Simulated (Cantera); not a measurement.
A perfectly stirred reactor is fed with C2H6 : O2 : N2 = 1 : 3.18 : 12 (molar parts), at 3.55 atm; it is adiabatic with a 675 K inlet, and is followed from long to short residence time, starting on the burning branch (τ in s: 0.088, 0.037, 0.016, 0.0067, 0.0029, 0.0012, 0.00052, 0.00022, 9.4e-05, 4e-05).

Computed with Cantera and GRI-Mech 3.0 (53 species, 325 reactions).

Question: Predict: blow-out, bracketed by the residence times tried; x(C2H6) at τ = 88.0 ms; x(O2) at τ = 88.0 ms; x(CH2) at τ = 88.0 ms; x(C2H4) at τ = 88.0 ms; x(H) at τ = 88.0 ms; x(C2H6) at τ = 1.20 ms; x(O2) at τ = 1.20 ms; x(CH2) at τ = 1.20 ms; x(C2H4) at τ = 1.20 ms; x(H) at τ = 1.20 ms.

Answer: 
```json
{
  "blow_out_bracketed_by_the_residence_times_tried": "burning at 40.0 µs, the shortest tried",
  "x(C2H6) at τ = 88.0 ms": "4.30e-8",
  "x(O2) at τ = 88.0 ms": "0.00204",
  "x(CH2) at τ = 88.0 ms": "5.94e-8",
  "x(C2H4) at τ = 88.0 ms": "8.01e-8",
  "x(H) at τ = 88.0 ms": "0.00134",
  "x(C2H6) at τ = 1.20 ms": "2.86e-6",
  "x(O2) at τ = 1.20 ms": "0.00565",
  "x(CH2) at τ = 1.20 ms": "2.15e-6",
  "x(C2H4) at τ = 1.20 ms": "4.36e-6",
  "x(H) at τ = 1.20 ms": "0.00293"
}
```
